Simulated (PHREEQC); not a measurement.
Predominance of S at 10 °C: total S 4e-07 mol/kgw, Cl 0.0003, in an inert sodium salt; pH is set by adding NaOH or an inert acid, and the ionic strength runs from 0.0019 to 0.12 mol/kgw over the map. No CO2 enters from the air. The second axis is pe, inside the stability field of water, with full redox equilibrium. The run lets Mirabilite, Sulfur precipitate or redissolve, and no other solid. The polysulfide entries of wateq4f.dat were taken out for this run. Each point names the form that holds most of the S.

Computed with PHREEQC (ion-association model, wateq4f.dat).

### Question
At pe = 5, how does the predominant form change with pH (grid from 1 to 13, step 1)?

### Answer
HSO4- at pH 1; SO4-2 at pH 2 to 13.

### Question
At pe = 8, how does the predominant form change with pH (grid from 1 to 13, step 1)?

### Answer
HSO4- at pH 1; SO4-2 at pH 2 to 13.

Phases and species missing from the database can't appear, and slow reactions may keep a real system off this map. Constants without temperature data keep their 25 °C values here. Bromine and chlorine redox is not in the database.
